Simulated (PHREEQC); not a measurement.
Consider water at 25 °C with 0.12 mol/kgw FeCl3, 0.014 mol/kgw Na2SeO4, 0.00016 mol/kgw NaH2PO4 and 0.03 mol/kgw CO2. Closed to the air; pH follows from the charge balance.

All values are PHREEQC results (ion-association model, wateq4f.dat), not measurements.

No solid was allowed to form.

Question: What pH does the model give?

Answer: pH 1.89.

Question: In which forms is Cl present?

Answer: Cl- 76 %, FeCl+2 17 %, FeCl2+ 7.6 % of the Cl.

Saturation is exceeded, for instance for Strengite, Hematite (slow to form); the values hold only as long as no solid forms. H3PO4, which wateq4f.dat lacks, is added to it with the constant of phreeqc.dat.
